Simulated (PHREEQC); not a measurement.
Part of a PHREEQC output (ion-association model, phreeqc.dat) (species under 1e-09 mol/kgw left out):

```
Initial solution 1.

-----------------------------Solution composition------------------------------

	Elements           Molality       Moles

	Cu(2)             2.500e-04   2.500e-04
	Mn(2)             1.900e-01   1.900e-01
	S(6)              2.142e-01   2.142e-01

----------------------------Description of solution----------------------------

                                       pH  =   2.193      Charge balance
                                       pe  =   4.000
    Specific Conductance (µS/cm,  70°C)  = 30817
                        Density (g/cm³)  =   1.00559
                               Volume (L)  =   1.02536
                        Activity of water  =   0.995
                 Ionic strength (mol/kgw)  =   3.233e-01
                       Mass of water (kg)  =   1.000e+00
                 Total alkalinity (eq/kg)  =  -4.800e-02
                       Temperature (°C)  =  70.00
                  Electrical balance (eq)  =  -4.469e-15
 Percent error, 100*(Cat-|An|)/(Cat+|An|)  =  -0.00
                               Iterations  =  13
                                  Total H  = 1.110604e+02
                                  Total O  = 5.636322e+01

----------------------------Distribution of species----------------------------

                                               Log       Log       Log    mole V
   Species          Molality    Activity  Molality  Activity     Gamma  cm³/mol

   H+              8.392e-03   6.416e-03    -2.076    -2.193    -0.117      0.00
   H2O             5.551e+01   9.948e-01     1.744    -0.002     0.000     18.43
Cu(2)         2.500e-04
   Cu+2            1.296e-04   3.322e-05    -3.887    -4.479    -0.591    -26.34
   CuSO4           1.204e-04   1.297e-04    -3.919    -3.887     0.032     16.49
Mn(2)         1.900e-01
   MnSO4           1.075e-01   1.158e-01    -0.969    -0.936     0.032     10.44
   Mn+2            8.251e-02   2.115e-02    -1.084    -1.675    -0.591    -17.41
   MnOH+           2.967e-09   2.042e-09    -8.528    -8.690    -0.162     (0)
S(6)          2.142e-01
   MnSO4           1.075e-01   1.158e-01    -0.969    -0.936     0.032     10.44
   SO4-2           6.703e-02   1.460e-02    -1.174    -1.836    -0.662     18.74
   HSO4-           3.961e-02   2.816e-02    -1.402    -1.550    -0.148     42.10
   CuSO4           1.204e-04   1.297e-04    -3.919    -3.887     0.032     16.49

------------------------------Saturation indices-------------------------------

  Phase               SI** log IAP   log K(343 K,   1 atm)

  H2(g)           -12.57    -15.70   -3.14  H2
  H2O(g)           -0.52     -0.00    0.51  H2O
  Hausmannite     -30.85     20.51   51.36  Mn3O4
  Manganite       -16.44      8.90   25.34  MnOOH
  O2(g)           -45.27    -48.36   -3.09  O2
  Pyrochroite     -12.49      2.71   15.20  Mn(OH)2
  Pyrolusite      -20.03     15.09   35.12  MnO2:H2O

**For a gas, SI = log10(fugacity). Fugacity = pressure * phi / 1 atm.
  For ideal gases, phi = 1.
```

### Question
What share of the Cu does its main species hold, and what mean charge does dissolved Cu carry?

### Answer
Cu+2 holds 52 % of the Cu; over all its species the charge per Cu is 1.04.

No solid was allowed to form. At this temperature some constants are extrapolated from 25 °C, and those without enthalpy data are left unchanged. Rows of some solids may be left out of the saturation table. The pe isn't typed and stays at its default of 4, so the indices of metals, sulfur and redox gases mean little. Solids whose constants lack an enthalpy keep their 25 °C log K in the table.
